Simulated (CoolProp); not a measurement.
The fluid at 390.61 K and 0.476 MPa (gas) is heated at constant pressure to 436.4 K. The same conditions are run with several fluids, on thermodynamics alone (safety and materials aside).

Computed with CoolProp (reference Helmholtz-energy equation of state of each fluid (CHF3 (R23): Penoncello 2003; n-pentane: Thol 2019; ethylene: Smukala 2000; n-perfluorobutane: Gao 2022; n-perfluoropentane: Gao 2022)).

**Question.** Rank CHF3 (R23), n-pentane, ethylene, n-perfluorobutane, n-perfluoropentane by heat (kJ/kg), highest first.

**Answer.** n-pentane (103), ethylene (89.5), n-perfluoropentane (45.3), n-perfluorobutane (44.7), CHF3 (R23) (41.2)

| fluid | final density (kg/m³) |
|---|---|
| CHF3 (R23) | 9.27 |
| n-pentane | 10.1 |
| ethylene | 3.71 |
| n-perfluorobutane | 32.7 |
| n-perfluoropentane | 40.7 |
